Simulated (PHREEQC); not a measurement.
Predominance of Mn at 25 °C: total Mn 1e-07 mol/kgw, in an inert sodium salt; pH is set by adding NaOH or an inert acid, and the ionic strength runs from 0.10 to 0.49 mol/kgw over the map. No CO2 enters from the air. The second axis is log10 of total C(4) in mol/kgw; Mn is present as Mn(2), closed to oxygen. Only these solids could form: Rhodochrosite, Pyrochroite.  Each point names the form that holds most of the Mn.

Computed with PHREEQC (ion-association model, wateq4f.dat).

Question: Which form predominates at each of these points? (1) pH 12, log total C(4) -4.33; (2) pH 11.38, log total C(4) -1; (3) pH 12, log total C(4) -4; (4) pH 6.38, log total C(4) -3; (5) pH 2.62, log total C(4) -4; (6) pH 10.75, log total C(4) -1.33.

Answer: (1) MnOH+; (2) MnCO3 (aq); (3) MnOH+; (4) Mn+2; (5) Mn+2; (6) MnCO3 (aq).

Phases and species missing from the database can't appear, and slow reactions may keep a real system off this map.
